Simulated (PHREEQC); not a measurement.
Part of a PHREEQC output (ion-association model, phreeqc.dat) (species under 1e-09 mol/kgw left out):

```
Initial solution 1.

-----------------------------Solution composition------------------------------

	Elements           Molality       Moles

	B                 4.000e-03   4.000e-03
	Cl                8.300e-06   8.300e-06
	Li                8.300e-06   8.300e-06
	Na                1.700e-04   1.700e-04

----------------------------Description of solution----------------------------

                                       pH  =   7.878      Charge balance
                                       pe  =   4.000
    Specific Conductance (µS/cm,  25°C)  = 9
                        Density (g/cm³)  =   0.99714
                               Volume (L)  =   1.00312
                        Activity of water  =   1.000
                 Ionic strength (mol/kgw)  =   1.783e-04
                       Mass of water (kg)  =   1.000e+00
                 Total alkalinity (eq/kg)  =   1.700e-04
                       Temperature (°C)  =  25.00
                  Electrical balance (eq)  =  -9.946e-15
 Percent error, 100*(Cat-|An|)/(Cat+|An|)  =  -0.00
                               Iterations  =   9
                                  Total H  = 1.110243e+02
                                  Total O  = 5.551822e+01

----------------------------Distribution of species----------------------------

                                               Log       Log       Log    mole V
   Species          Molality    Activity  Molality  Activity     Gamma  cm³/mol

   OH-             7.770e-07   7.651e-07    -6.110    -6.116    -0.007     -4.13
   H+              1.343e-08   1.323e-08    -7.872    -7.878    -0.007      0.00
   H2O             5.551e+01   9.999e-01     1.744    -0.000     0.000     18.07
B             4.000e-03
   H3BO3           3.831e-03   3.831e-03    -2.417    -2.417     0.000     39.23
   H2BO3-          1.692e-04   1.666e-04    -3.772    -3.778    -0.007     (0)
Cl            8.300e-06
   Cl-             8.300e-06   8.173e-06    -5.081    -5.088    -0.007     18.06
Li            8.300e-06
   Li+             8.300e-06   8.174e-06    -5.081    -5.088    -0.007     -1.43
Na            1.700e-04
   Na+             1.700e-04   1.674e-04    -3.770    -3.776    -0.007     -1.50

------------------------------Saturation indices-------------------------------

  Phase               SI** log IAP   log K(298 K,   1 atm)

  H2(g)           -23.81    -26.91   -3.10  H2
  H2O(g)           -1.50     -0.00    1.50  H2O
  Halite          -10.43     -8.86    1.57  NaCl
  O2(g)           -35.67    -38.57   -2.89  O2

**For a gas, SI = log10(fugacity). Fugacity = pressure * phi / 1 atm.
  For ideal gases, phi = 1.
```

### Question
What share of the B does its main species hold, and what mean charge does dissolved B carry?

### Answer
H3BO3 holds 96 % of the B; over all its species the charge per B is -0.04.

No solid was allowed to form. Rows of some solids may be left out of the saturation table. The pe isn't typed and stays at its default of 4, so the indices of metals, sulfur and redox gases mean little. The printed conductance leaves out ions that have no diffusion coefficient in the database.
